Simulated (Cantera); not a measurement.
## Silicon etching in halogen gases: Si + HBr

Input: 1 mol Si, 1.2 mol HBr, at 4.05 Torr.

Cantera equilibrium calculation (NASA polynomials, part measured and part estimated; ideal gas, pure solids and liquids). Candidate condensed phases: Br2, Si; 19 gas species. The tables' values for SiBr3, SiBr are old estimates; treat these amounts as uncertain. Kinetics and transport are ignored.

| T (K) | x H2 | x SiBr2 | x HBr | x Br | x SiBr4 | x SiBr3 | n Si(s) | n Si(l) |
|---|---|---|---|---|---|---|---|---|
| 1323 | 0.393 | 0.313 | 0.249 | 0.00184 | 0.0274 | 0.0151 | 0.587 | 0 |
| 1373 | 0.384 | 0.340 | 0.248 | 0.00308 | 0.0122 | 0.0117 | 0.570 | 0 |
| 1423 | 0.381 | 0.354 | 0.245 | 0.00490 | 0.00541 | 0.00876 | 0.561 | 0 |
| 1473 | 0.380 | 0.362 | 0.241 | 0.00749 | 0.00244 | 0.00652 | 0.556 | 0 |
| 1523 | 0.381 | 0.365 | 0.236 | 0.0111 | 0.00114 | 0.00489 | 0.553 | 0 |
| 1573 | 0.381 | 0.366 | 0.231 | 0.0160 | 0.000556 | 0.00370 | 0.552 | 0 |
| 1623 | 0.382 | 0.365 | 0.226 | 0.0225 | 0.000280 | 0.00282 | 0.552 | 0 |
| 1673 | 0.381 | 0.362 | 0.221 | 0.0309 | 0.000145 | 0.00218 | 0.554 | 0 |
| 1723 | 0.378 | 0.353 | 0.221 | 0.0429 | 8.14e-5 | 0.00172 | 0 | 0.561 |
x: gas mole fraction; n: condensed amount in mol.

From 1323 K to 1673 K the condensed part is Si(s). At 1723 K the condensed part is Si(l). The main Si-bearing gas is SiBr2 throughout.
